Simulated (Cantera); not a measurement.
# Adiabatic ignition

An adiabatic, constant-volume homogeneous reactor starts with C₂H₄ : O₂ : N₂ = 1 : 3.66 : 29 (molar parts), equivalence ratio 0.82, at 1750 K and 1.00 bar.

Model: GRI-Mech 3.0 (53 species, 325 reactions), integrated in Cantera. GRI-Mech 3.0 was tuned for natural gas; its chemistry of ethylene as a main component is partial and can be far from experiment.

```
t (s)     T (K)  P (bar)   x C₂H₄    x O₂     x HO₂    x C₂H₆     x C₂H     x CH₃
--------  -----  -------  -------  ------  --------  --------  --------  --------
6.00e-6    1750    1.000   0.0296   0.109   3.02e-6  5.49e-11  1.45e-10   3.41e-6
2.28e-5    2105     1.24  0.00223  0.0679  0.000141   8.90e-7   3.69e-5  0.000772
8.68e-5    2441     1.45   <1e-12  0.0302   3.14e-6    <1e-12    <1e-12    <1e-12
0.000330   2644     1.55   <1e-12  0.0273   3.32e-6    <1e-12    <1e-12    <1e-12
0.00126    2705     1.58   <1e-12  0.0244   3.63e-6    <1e-12    <1e-12    <1e-12
0.00478    2697     1.57   <1e-12  0.0224   3.34e-6    <1e-12    <1e-12    <1e-12
0.0182     2695     1.57   <1e-12  0.0221   3.30e-6    <1e-12    <1e-12    <1e-12
0.0691     2695     1.57   <1e-12  0.0221   3.30e-6    <1e-12    <1e-12    <1e-12
0.263      2695     1.57   <1e-12  0.0221   3.30e-6    <1e-12    <1e-12    <1e-12
1.00       2695     1.57   <1e-12  0.0221   3.30e-6    <1e-12    <1e-12    <1e-12
```
x: mole fraction; the columns are a selection and need not sum to one.

```
Quantity                                                             Value
---------------------------------  ---------------------------------------
time of steepest temperature rise                                  23.2 µs
temperature at 1.00 s                                               2695 K
equilibrium temperature                                             2695 K
x(C₂H₄) at 1.00 s                    <1e-12 (gas-phase equilibrium <1e-12)
x(O₂) at 1.00 s                      0.0221 (gas-phase equilibrium 0.0221)
x(HO₂) at 1.00 s                   3.30e-6 (gas-phase equilibrium 3.30e-6)
```
